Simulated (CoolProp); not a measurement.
A single-stage vapour-compression cycle with acetone: evaporating at 285.15 K (dew point), condensing at 337.15 K (bubble point), superheat 0 K, subcooling 5 K, compressor efficiency 0.8, no pressure losses. Each further row changes one setting.

Values from CoolProp's reference Helmholtz-energy equation of state, Lemmon 2006. It is a short technical equation, of lower accuracy than the large ones.

```tsv
case	cooling COP	pressure ratio	discharge temperature (K)	refrigerating effect (kJ/kg)	volumetric capacity (kJ/m³)
as stated	3.90	7.75	371.6	445	189
evaporating temperature 290.15 K	4.46	6.13	367.0	451	(withheld)
condensing temperature 332.15 K	4.38	6.57	364.4	456	194
subcooling 10 K	(withheld)	7.75	371.6	456	194
superheat 10 K	3.88	7.75	382.5	458	(withheld)
compressor efficiency 0.7	3.41	7.75	381.7	445	189
```

### Question
What belongs in the gaps?

### Answer

- evaporating temperature 290.15 K, volumetric capacity (kJ/m³): 238
- subcooling 10 K, cooling COP: 4.00
- superheat 10 K, volumetric capacity (kJ/m³): 187
